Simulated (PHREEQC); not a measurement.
Dissolve 3.7 mol/kgw K2CO3, 0.011 mol/kgw NaHCO3 and 0.089 mol/kgw KBr at 25 °C. Closed to the air; pH follows from the charge balance.

The numbers come from PHREEQC with the Pitzer model, pitzer.dat.

Question: Give the saturation index SI = log(IAP/K) of Natron (Na2CO3:10H2O), Kalicinite (KHCO3), before anything precipitates. Which could form?

Answer: Natron -5.41; Kalicinite -2.00. All of them are undersaturated. (pH 12.53.)

In brines, pH and single-ion activities rest on the MacInnes convention.

A positive SI says that a solid can form, not how fast.
